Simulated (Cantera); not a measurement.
Cantera run:

```python
import numpy as np
import cantera as ct

gas_names = """
    O2 N2
""".split()
cond_names = """
    Cr(cr) CrN(s) Cr2N(s) Cr2O3(s)
""".split()


# ... load() reads the species with a 1 bar reference pressure and builds the phases ...
species = {s.name: s for s in load("nasa_gas.yaml", gas_names) + load("nasa_condensed.yaml", cond_names)}
T = 875
g = {n: (s.thermo.h(T) - T * s.thermo.s(T)) / (ct.gas_constant * T * np.log(10)) for n, s in species.items()}
valid = cond_names  # the entries whose range holds T


def stable(la, lb):
    # potentials (over RT ln 10) of the two non-metals from log10 p(O2) and log10 p(N2) in bar
    mu = {}
    mu["O"] = (g["O2"] + la) / 2
    mu["N"] = (g["N2"] + lb) / 2
    cost = {}
    for n in valid:
        c = species[n].composition
        cost[n] = (g[n] - sum(c.get(e, 0) * m for e, m in mu.items())) / c["Cr"]
    return min(cost, key=cost.get)


results = []
for lb in [0, -2.3, -4.5, -6.8, -9.1, -11.4, -13.6, -15.9, -18.2, -20.5, -22.7, -25]:
    row = [stable(la, lb) for la in [-45, -42.8, -40.6, -38.4, -36.2, -34, -31.9, -29.7, -27.5, -25.3, -23.1, -20.9, -18.7, -16.5, -14.3, -12.1, -10, -7.8, -5.6, -3.4, -1.2, 1]]
    results.append(row)
    print(f"{lb:6.1f}  " + " ".join(f"{valid.index(n):x}" for n in row))
print("key: " + ", ".join(f"{i:x} {n}" for i, n in enumerate(valid)))
```

Result:

```
   0.0  1 1 1 1 1 1 3 3 3 3 3 3 3 3 3 3 3 3 3 3 3 3
  -2.3  1 1 1 1 1 1 3 3 3 3 3 3 3 3 3 3 3 3 3 3 3 3
  -4.5  2 2 2 2 2 3 3 3 3 3 3 3 3 3 3 3 3 3 3 3 3 3
  -6.8  2 2 2 2 2 3 3 3 3 3 3 3 3 3 3 3 3 3 3 3 3 3
  -9.1  0 0 0 0 0 3 3 3 3 3 3 3 3 3 3 3 3 3 3 3 3 3
 -11.4  0 0 0 0 0 3 3 3 3 3 3 3 3 3 3 3 3 3 3 3 3 3
 -13.6  0 0 0 0 0 3 3 3 3 3 3 3 3 3 3 3 3 3 3 3 3 3
 -15.9  0 0 0 0 0 3 3 3 3 3 3 3 3 3 3 3 3 3 3 3 3 3
 -18.2  0 0 0 0 0 3 3 3 3 3 3 3 3 3 3 3 3 3 3 3 3 3
 -20.5  0 0 0 0 0 3 3 3 3 3 3 3 3 3 3 3 3 3 3 3 3 3
 -22.7  0 0 0 0 0 3 3 3 3 3 3 3 3 3 3 3 3 3 3 3 3 3
 -25.0  0 0 0 0 0 3 3 3 3 3 3 3 3 3 3 3 3 3 3 3 3 3
key: 0 Cr(cr), 1 CrN(s), 2 Cr2N(s), 3 Cr2O3(s)
```

Source: NASA polynomial tables (part measured, part estimated), evaluated in Cantera.
